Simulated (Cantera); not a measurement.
Cantera run, input and output.

```python
import numpy as np
import cantera as ct

gas = ct.Solution("gri30.yaml")
gas.TPX = 648, 610000, {'C2H6': 1, 'O2': 2.8, 'N2': 13.7}
flame = ct.FreeFlame(gas, width=0.011)
flame.set_refine_criteria(ratio=3, slope=0.08, curve=0.16)
flame.transport_model = "mixture-averaged"
flame.solve(loglevel=0, auto=True)
z, T = flame.grid, flame.T
thick = (T[-1] - T[0]) / np.gradient(T, z).max()
show = ['C2H6', 'O2', 'OH', 'CO', 'C2H2', 'NO']
print(f"laminar burning velocity  {flame.velocity[0] * 100:.3f} cm/s")
print(f"burnt temperature         {T[-1]:.1f} K")
print(f"thermal thickness         {thick * 1e3:.4f} mm")
print(f"grid points               {len(z)}")
z0 = z[flame.heat_release_rate.argmax()]
print(f"{'z/mm':>9s}{'T/K':>9s}{'u/(m/s)':>9s}" + "".join(f"{s:>11s}" for s in show))
rows = []
for k in (-3, -2, -1.5, -1, -0.5, -0.25, 0, 0.25, 0.5, 1, 2, 4, 8):
    zz = z0 + k * thick
    rows.append([k * thick, np.interp(zz, z, T), np.interp(zz, z, flame.velocity),
                 *(np.interp(zz, z, flame.X[gas.species_index(s)]) for s in show)])
    print(f"{rows[-1][0] * 1e3:9.3f}{rows[-1][1]:9.1f}{rows[-1][2]:9.3f}" + "".join(f"{x:11.3e}" for x in rows[-1][3:]))
```

Output:

```
laminar burning velocity  59.161 cm/s
burnt temperature         2154.4 K
thermal thickness         0.0934 mm
grid points               158
     z/mm      T/K  u/(m/s)       C2H6         O2         OH         CO       C2H2         NO
   -0.280    648.7    0.594  5.700e-02  1.595e-01  1.546e-14  2.453e-05  2.818e-07  1.219e-09
   -0.187    654.3    0.601  5.674e-02  1.585e-01  1.183e-12  2.198e-04  3.284e-06  1.145e-08
   -0.140    673.5    0.621  5.617e-02  1.562e-01  2.273e-11  9.232e-04  1.703e-05  5.323e-08
   -0.093    768.3    0.716  5.306e-02  1.465e-01  1.764e-09  4.714e-03  1.144e-04  3.977e-07
   -0.047   1147.5    1.098  3.410e-02  1.074e-01  5.207e-06  2.237e-02  7.177e-04  5.046e-06
   -0.023   1499.2    1.462  1.248e-02  6.936e-02  9.821e-05  4.172e-02  1.557e-03  1.394e-05
    0.000   1831.0    1.809  6.664e-04  3.144e-02  7.451e-04  6.032e-02  2.300e-03  2.685e-05
    0.023   1996.1    1.973  3.432e-06  1.100e-02  1.909e-03  6.342e-02  8.639e-04  4.648e-05
    0.047   2052.2    2.022  3.148e-08  3.870e-03  2.445e-03  5.920e-02  1.460e-04  6.375e-05
    0.093   2090.3    2.052  2.825e-11  9.095e-04  2.253e-03  5.387e-02  5.311e-06  7.935e-05
    0.187   2119.1    2.076  3.412e-15  2.800e-04  1.565e-03  5.196e-02  6.516e-08  8.723e-05
    0.374   2138.6    2.094  1.104e-17  8.897e-05  9.103e-04  5.188e-02  7.545e-10  9.012e-05
    0.747   2148.9    2.103  1.784e-19  2.416e-05  4.798e-04  5.200e-02  1.938e-11  9.078e-05
```

Detailed kinetics in Cantera: GRI-Mech 3.0 (53 species, 325 reactions). Burning velocities carry a grid error of a few per cent, more on coarse grids.
